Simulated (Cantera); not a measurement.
Input (Python, Cantera):

```python
import numpy as np
import cantera as ct

gas = ct.Solution("gri30.yaml")
gas.TPX = 550, 100000, {'C2H4': 1, 'O2': 3.03, 'N2': 13.3}
flame = ct.FreeFlame(gas, width=0.04)
flame.set_refine_criteria(ratio=3, slope=0.08, curve=0.16)
flame.transport_model = "mixture-averaged"
flame.solve(loglevel=0, auto=True)
z, T = flame.grid, flame.T
thick = (T[-1] - T[0]) / np.gradient(T, z).max()
show = ['C2H4', 'O2', 'C2H', 'N2O', 'OH', 'CH2']
print(f"laminar burning velocity  {flame.velocity[0] * 100:.3f} cm/s")
print(f"burnt temperature         {T[-1]:.1f} K")
print(f"thermal thickness         {thick * 1e3:.4f} mm")
print(f"grid points               {len(z)}")
z0 = z[flame.heat_release_rate.argmax()]
print(f"{'z/mm':>9s}{'T/K':>9s}{'u/(m/s)':>9s}" + "".join(f"{s:>11s}" for s in show))
rows = []
for k in (-3, -2, -1.5, -1, -0.5, -0.25, 0, 0.25, 0.5, 1, 2, 4, 8):
    zz = z0 + k * thick
    rows.append([k * thick, np.interp(zz, z, T), np.interp(zz, z, flame.velocity),
                 *(np.interp(zz, z, flame.X[gas.species_index(s)]) for s in show)])
    print(f"{rows[-1][0] * 1e3:9.3f}{rows[-1][1]:9.1f}{rows[-1][2]:9.3f}" + "".join(f"{x:11.3e}" for x in rows[-1][3:]))
```

It prints:

```
laminar burning velocity  184.805 cm/s
burnt temperature         2372.4 K
thermal thickness         0.2726 mm
grid points               153
     z/mm      T/K  u/(m/s)       C2H4         O2        C2H        N2O         OH        CH2
   -0.818    550.0    1.848  5.769e-02  1.748e-01  1.712e-25  6.829e-15  6.162e-12  3.593e-19
   -0.545    550.3    1.850  5.765e-02  1.747e-01  1.569e-21  3.129e-13  1.666e-09  2.021e-15
   -0.409    551.2    1.855  5.759e-02  1.745e-01  5.709e-20  1.847e-12  1.890e-08  5.875e-14
   -0.273    563.6    1.902  5.722e-02  1.732e-01  7.860e-17  3.543e-11  8.533e-07  3.017e-11
   -0.136    772.7    2.641  5.010e-02  1.566e-01  1.900e-11  1.497e-09  1.094e-04  4.437e-07
   -0.068   1170.9    4.069  3.155e-02  1.222e-01  3.743e-08  8.433e-09  7.200e-04  1.291e-05
    0.000   1579.4    5.580  9.396e-03  8.031e-02  1.913e-06  2.986e-08  2.264e-03  5.674e-05
    0.068   1798.0    6.393  9.257e-04  5.220e-02  3.015e-06  6.666e-08  4.922e-03  4.533e-05
    0.136   1864.2    6.620  3.457e-05  3.915e-02  3.823e-07  1.020e-07  7.024e-03  5.644e-06
    0.273   1913.8    6.756  2.941e-08  3.034e-02  8.173e-10  1.246e-07  8.411e-03  1.984e-08
    0.545   1976.6    6.930  3.815e-13  2.555e-02  2.439e-14  1.214e-07  8.929e-03  2.236e-12
    1.091   2053.1    7.157  6.572e-19  2.269e-02  1.042e-19  1.246e-07  8.899e-03  6.414e-16
    2.181   2139.3    7.414  5.976e-25  1.993e-02  1.817e-22  1.355e-07  8.366e-03  3.251e-16
```

Computed with Cantera and GRI-Mech 3.0 (53 species, 325 reactions). GRI-Mech 3.0 was tuned for natural gas; its chemistry of ethylene as a main component is partial and can be far from experiment. Burning velocities carry a grid error of a few per cent, more on coarse grids.
